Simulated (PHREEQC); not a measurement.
PHREEQC input (ion-association model, phreeqc.dat):

```
SOLUTION 1
  temp 25
  units mol/kgw
  pH 7 charge
  Cl 0.80163
  Fe(3) 0.077
  K 0.00063
END
```

Output (species under 1e-08 mol/kgw left out):

```
Initial solution 1.

-----------------------------Solution composition------------------------------

	Elements           Molality       Moles

	Cl                8.016e-01   8.016e-01
	Fe(3)             7.700e-02   7.700e-02
	K                 6.300e-04   6.300e-04

----------------------------Description of solution----------------------------

                                       pH  =   0.369      Charge balance
                                       pe  =   4.000
    Specific Conductance (µS/cm,  25°C)  = 167964
                        Density (g/cm³)  =   1.01675
                               Volume (L)  =   1.01630
                        Activity of water  =   0.977
                 Ionic strength (mol/kgw)  =   7.755e-01
                       Mass of water (kg)  =   1.000e+00
                 Total alkalinity (eq/kg)  =  -7.240e-01
                       Temperature (°C)  =  25.00
                  Electrical balance (eq)  =   1.420e-15
 Percent error, 100*(Cat-|An|)/(Cat+|An|)  =   0.00
                               Iterations  =  18
                                  Total H  = 1.115825e+02
                                  Total O  = 5.550627e+01

----------------------------Distribution of species----------------------------

                                               Log       Log       Log    mole V
   Species          Molality    Activity  Molality  Activity     Gamma  cm³/mol

   H+              5.700e-01   4.278e-01    -0.244    -0.369    -0.125      0.00
   H2O             5.551e+01   9.770e-01     1.744    -0.010     0.000     18.07
Cl            8.016e-01
   Cl-             7.073e-01   4.402e-01    -0.150    -0.356    -0.206     18.84
   FeCl+2          4.397e-02   8.106e-03    -1.357    -2.091    -0.734     (0)
   FeCl2+          2.432e-02   1.594e-02    -1.614    -1.798    -0.184     (0)
   FeCl3           5.869e-04   7.017e-04    -3.231    -3.154     0.078     (0)
Fe(3)         7.700e-02
   FeCl+2          4.397e-02   8.106e-03    -1.357    -2.091    -0.734     (0)
   FeCl2+          2.432e-02   1.594e-02    -1.614    -1.798    -0.184     (0)
   Fe+3            8.070e-03   6.097e-04    -2.093    -3.215    -1.122     (0)
   FeCl3           5.869e-04   7.017e-04    -3.231    -3.154     0.078     (0)
   FeOH+2          4.876e-05   8.989e-06    -4.312    -5.046    -0.734     (0)
   Fe2(OH)2+4      1.820e-07   2.175e-09    -6.740    -8.663    -1.923     (0)
   Fe(OH)2+        1.018e-08   6.797e-09    -7.992    -8.168    -0.175     (0)
K             6.300e-04
   K+              6.300e-04   3.871e-04    -3.201    -3.412    -0.212      9.72

------------------------------Saturation indices-------------------------------

  Phase               SI** log IAP   log K(298 K,   1 atm)

  Fe(OH)3(a)       -7.03     -2.14    4.89  Fe(OH)3
  Goethite         -1.13     -2.13   -1.00  FeOOH
  H2(g)            -8.79    -11.89   -3.10  H2
  H2O(g)           -1.51     -0.01    1.50  H2O
  Hematite         -0.24     -4.25   -4.01  Fe2O3
  O2(g)           -65.73    -68.63   -2.89  O2
  Sylvite          -4.67     -3.77    0.90  KCl

**For a gas, SI = log10(fugacity). Fugacity = pressure * phi / 1 atm.
  For ideal gases, phi = 1.
```

Precipitation was switched off in this run. The ionic strength is past about 0.7 mol/kgw, beyond the range of this activity model, so the values are rough. Species that the database lacks are ignored. Rows of some solids may be left out of the saturation table. The pe isn't typed and stays at its default of 4, so the indices of metals, sulfur and redox gases mean little. The printed conductance leaves out ions that have no diffusion coefficient in the database.
